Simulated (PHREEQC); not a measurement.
Part of a PHREEQC output (ion-association model, phreeqc.dat) (species under 1e-09 mol/kgw left out):

```
Initial solution 1.

-----------------------------Solution composition------------------------------

	Elements           Molality       Moles

	Ca                1.174e-02   1.174e-02
	Cl                8.659e-03   8.659e-03
	K                 1.124e-02   1.124e-02
	Mg                1.320e-03   1.320e-03
	N(5)              5.161e-04   5.161e-04
	Na                5.367e-03   5.367e-03
	S(6)              1.848e-02   1.848e-02

----------------------------Description of solution----------------------------

                                       pH  =   3.010
                                       pe  =   9.200
    Specific Conductance (µS/cm,  25°C)  = 4239
                        Density (g/cm³)  =   0.99983
                               Volume (L)  =   1.00335
                        Activity of water  =   0.999
                 Ionic strength (mol/kgw)  =   5.748e-02
                       Mass of water (kg)  =   1.000e+00
                 Total alkalinity (eq/kg)  =  -1.855e-03
                       Temperature (°C)  =  25.00
                  Electrical balance (eq)  =  -1.564e-03
 Percent error, 100*(Cat-|An|)/(Cat+|An|)  =  -2.19
                               Iterations  =   5
                                  Total H  = 1.110143e+02
                                  Total O  = 5.558170e+01

----------------------------Distribution of species----------------------------

                                               Log       Log       Log    mole V
   Species          Molality    Activity  Molality  Activity     Gamma  cm³/mol

   H+              1.152e-03   9.772e-04    -2.938    -3.010    -0.072      0.00
   H2O             5.551e+01   9.991e-01     1.744    -0.000     0.000     18.07
Ca            1.174e-02
   Ca+2            8.015e-03   3.652e-03    -2.096    -2.438    -0.341    -17.59
   CaSO4           3.694e-03   3.743e-03    -2.433    -2.427     0.006      7.50
   CaHSO4+         2.957e-05   2.404e-05    -4.529    -4.619    -0.090     (0)
Cl            8.659e-03
   Cl-             8.659e-03   6.972e-03    -2.063    -2.157    -0.094     18.27
K             1.124e-02
   K+              1.081e-02   8.685e-03    -1.966    -2.061    -0.095      9.18
   KSO4-           4.286e-04   3.518e-04    -3.368    -3.454    -0.086     34.30
Mg            1.320e-03
   Mg+2            8.130e-04   3.805e-04    -3.090    -3.420    -0.330    -21.28
   MgSO4           5.074e-04   5.141e-04    -3.295    -3.289     0.006      5.84
N(5)          5.161e-04
   NO3-            5.161e-04   4.110e-04    -3.287    -3.386    -0.099     29.69
Na            5.367e-03
   Na+             5.217e-03   4.262e-03    -2.283    -2.370    -0.088     -1.19
   NaSO4-          1.500e-04   1.231e-04    -3.824    -3.910    -0.086     15.60
S(6)          1.848e-02
   SO4-2           1.300e-02   5.764e-03    -1.886    -2.239    -0.353     15.30
   CaSO4           3.694e-03   3.743e-03    -2.433    -2.427     0.006      7.50
   HSO4-           6.735e-04   5.477e-04    -3.172    -3.261    -0.090     40.47
   MgSO4           5.074e-04   5.141e-04    -3.295    -3.289     0.006      5.84
   KSO4-           4.286e-04   3.518e-04    -3.368    -3.454    -0.086     34.30
   NaSO4-          1.500e-04   1.231e-04    -3.824    -3.910    -0.086     15.60
   CaHSO4+         2.957e-05   2.404e-05    -4.529    -4.619    -0.090     (0)

------------------------------Saturation indices-------------------------------

  Phase               SI** log IAP   log K(298 K,   1 atm)

  Gypsum           -0.10     -4.68   -4.58  CaSO4:2H2O
  H2(g)           -24.47    -27.57   -3.10  H2
  H2O(g)           -1.50     -0.00    1.50  H2O
  Halite           -6.10     -4.53    1.57  NaCl
  O2(g)           -34.35    -37.24   -2.89  O2
  Sylvite          -5.12     -4.22    0.90  KCl

**For a gas, SI = log10(fugacity). Fugacity = pressure * phi / 1 atm.
  For ideal gases, phi = 1.
```

**Question.** What share of the S does its main species hold, and what mean charge does dissolved S carry?

**Answer.** SO4-2 holds 70 % of the S; over all its species the charge per S is -1.47.

This is a speciation only: nothing precipitates in the calculation. Rows of some solids may be left out of the saturation table.
